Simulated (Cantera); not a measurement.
Cantera with NASA thermochemical tables; ideal gases at 1 bar, condensed phases pure. Values are per mole of reaction as written; species without (g) are pure solids or liquids, kept so even where they would boil at 1 bar.

Between 623 and 2223 K, where is each reaction favourable under standard conditions?
- 3 CaF2 + 2 N(g) ⇌ 2 NF3(g) + 3 Ca(g)


- 3 CaF2 + 2 N(g) ⇌ 2 NF3(g) + 3 Ca(g): ΔG° is 2717 kJ at 623 K and 2202 kJ at 2223 K; it stays positive (K < 1). ΔH° is 2694 kJ and ΔS° 221 J/K at 2223 K.
